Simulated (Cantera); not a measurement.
Standard-state values (1 bar) from the NASA 1993 polynomials, evaluated with Cantera. Values are per mole of reaction as written; species without (g) are pure solids or liquids, kept so even where they would boil at 1 bar.

Cs + O(g) + H(g) → CsOH

| T (K) | ΔH° (kJ) | ΔS° (J/K) | ΔG° (kJ) | log10 K | condensed phases |
|---|---|---|---|---|---|
| 550 | -877.9 | -252.7 | -738.9 | 70.18 | Cs(l), CsOH(s) |
| 575 | -877.7 | -252.2 | -732.6 | 66.55 | Cs(l), CsOH(s) |
| 600 | -872.8 | -244.0 | -726.4 | 63.24 | Cs(l), CsOH(l) |
| 625 | -872.6 | -243.6 | -720.3 | 60.20 | Cs(l), CsOH(l) |
| 650 | -872.3 | -243.2 | -714.2 | 57.40 | Cs(l), CsOH(l) |
| 675 | … | … | … | … | Cs(l), CsOH(l) |
| 700 | -871.8 | -242.5 | -702.1 | 52.39 | Cs(l), CsOH(l) |
| 725 | -871.6 | -242.1 | -696.0 | 50.15 | Cs(l), CsOH(l) |
| 750 | -871.3 | -241.8 | -690.0 | 48.05 | Cs(l), CsOH(l) |
| 775 | … | … | … | … | Cs(l), CsOH(l) |

Q: Complete the blanks.

A: 
- 675, ΔH° (kJ): -872.1
- 675, ΔS° (J/K): -242.9
- 675, ΔG° (kJ): -708.2
- 675, log10 K: 54.80
- 775, ΔH° (kJ): -871.0
- 775, ΔS° (J/K): -241.4
- 775, ΔG° (kJ): -683.9
- 775, log10 K: 46.10
